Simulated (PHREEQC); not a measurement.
Part of a PHREEQC output (ion-association model, wateq4f.dat) (species under 1e-09 mol/kgw left out):

```
Initial solution 1.

-----------------------------Solution composition------------------------------

	Elements           Molality       Moles

	Cl                4.400e-03   4.400e-03
	Mn(2)             3.500e-04   3.500e-04
	S(-2)             7.200e-03   7.200e-03

----------------------------Description of solution----------------------------

                                       pH  =   2.461      Charge balance
                                       pe  =   4.000
                        Activity of water  =   1.000
                 Ionic strength (mol/kgw)  =   4.741e-03
                       Mass of water (kg)  =   1.000e+00
                 Total alkalinity (eq/kg)  =  -3.700e-03
                       Temperature (°C)  =  20.00
                  Electrical balance (eq)  =   1.063e-14
 Percent error, 100*(Cat-|An|)/(Cat+|An|)  =   0.00
                               Iterations  =  10
                                  Total H  = 1.110305e+02
                                  Total O  = 5.550622e+01

----------------------------Distribution of species----------------------------

                                               Log       Log       Log    mole V
   Species          Molality    Activity  Molality  Activity     Gamma  cm³/mol

   H+              3.700e-03   3.462e-03    -2.432    -2.461    -0.029      0.00
   H2O             5.551e+01   9.997e-01     1.744    -0.000     0.000     18.05
Cl            4.400e-03
   Cl-             4.395e-03   4.081e-03    -2.357    -2.389    -0.032     (0)
   MnCl+           4.652e-06   4.329e-06    -5.332    -5.364    -0.031     (0)
   MnCl2           7.703e-09   7.712e-09    -8.113    -8.113     0.000     (0)
Mn(2)         3.500e-04
   Mn+2            3.453e-04   2.604e-04    -3.462    -3.584    -0.123     (0)
   MnCl+           4.652e-06   4.329e-06    -5.332    -5.364    -0.031     (0)
   MnCl2           7.703e-09   7.712e-09    -8.113    -8.113     0.000     (0)
S(-2)         7.200e-03
   H2S             7.200e-03   7.208e-03    -2.143    -2.142     0.000     (0)
   HS-             2.192e-07   2.035e-07    -6.659    -6.691    -0.032     (0)

------------------------------Saturation indices-------------------------------

  Phase               SI** log IAP   log K(293 K,   1 atm)

  Birnessite      -29.34     14.26   43.60  MnO2
  H2(g)           -12.92    -16.05   -3.13  H2
  H2O(g)           -1.64     -0.00    1.64  H2O
  H2S(g)           -1.20     -2.14   -0.94  H2S
  Hausmannite     -45.36     16.93   62.29  Mn3O4
  Manganite       -17.54      7.80   25.34  MnOOH
  MnCl2:4H2O      -10.86     -8.36    2.49  MnCl2:4H2O
  MnS(Green)      -11.69     -7.82    3.87  MnS
  Nsutite         -28.31     14.26   42.56  MnO2
  O2(g)           -59.07    -61.92   -2.85  O2
  Pyrochroite     -13.86      1.34   15.20  Mn(OH)2
  Pyrolusite      -27.94     14.26   42.19  MnO2
  Sulfur            5.82     -9.30  -15.12  S

**For a gas, SI = log10(fugacity). Fugacity = pressure * phi / 1 atm.
  For ideal gases, phi = 1.
```

Task: What share of the Mn does its main species hold, and what mean charge does dissolved Mn carry?

Result: Mn+2 holds 99 % of the Mn; over all its species the charge per Mn is 1.99.

No solid was allowed to form. Complexes and solids missing from the database can't appear. The polysulfide entries of wateq4f.dat were taken out for this run. Rows of some solids may be left out of the saturation table. The pe isn't typed and stays at its default of 4, so the indices of metals, sulfur and redox gases mean little.
